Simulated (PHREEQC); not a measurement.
Predominance of As at 25 °C: total As 0.004 mol/kgw, in an inert sodium salt; pH is set by adding NaOH or an inert acid, and the ionic strength runs from 0.022 to 0.18 mol/kgw over the map. No CO2 enters from the air. The second axis is pe, inside the stability field of water, with full redox equilibrium. Solids allowed: Arsenolite, As_native. Others were left out.  Each point names the form that holds most of the As.

The numbers come from PHREEQC with the ion-association model, wateq4f.dat.

### Question
Which form predominates at each of these points? (1) pH 7, pe -5.5 (Eh -0.33 V); (2) pH 4, pe 6.5 (Eh 0.38 V); (3) pH 8, pe 5 (Eh 0.30 V); (4) pH 4, pe 9.5 (Eh 0.56 V); (5) pH 13, pe -7 (Eh -0.41 V); (6) pH 1, pe 17 (Eh 1.01 V).

### Answer
(1) As_native (solid); (2) H2AsO4-; (3) HAsO4-2; (4) H2AsO4-; (5) AsO4-3; (6) H3AsO4 (aq).

Phases and species missing from the database can't appear, and slow reactions may keep a real system off this map.
